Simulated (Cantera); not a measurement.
A closed system holds: 1 mol Cu, 1.2 mol NH₃, 0.42 mol CO, held at 1548 K and 0.133 bar.

Cantera equilibrium calculation (NASA polynomials, part measured and part estimated; ideal gas, pure solids and liquids). Candidate condensed phases: C, C₆H₆, C₇H₈, C₈H₁₈, Cu, CuO, Cu(OH)₂, Cu₂O, H₂O; 139 gas species. Kinetics and transport are ignored.

Base state: H₂ 0.638, N₂ 0.213, CO 0.149, Cu 0.000135, H₂O 9.78e-5, HCN 8.60e-5, H 6.74e-5, CH₄ 1.77e-5 (mole fractions); condensed: Cu(l).

What changes in the equilibrium state with this change: temperature from 1548 K to 1873.15 K?


```csv
species,before,after
H₂,0.638,0.631
N₂,0.213,0.211
CO,0.149,0.147
Cu,0.000135,0.00914
Cu₂,7.13e-8,2.37e-5
H,6.74e-5,0.00141
"Cu(l), mol",1.000,0.974
```
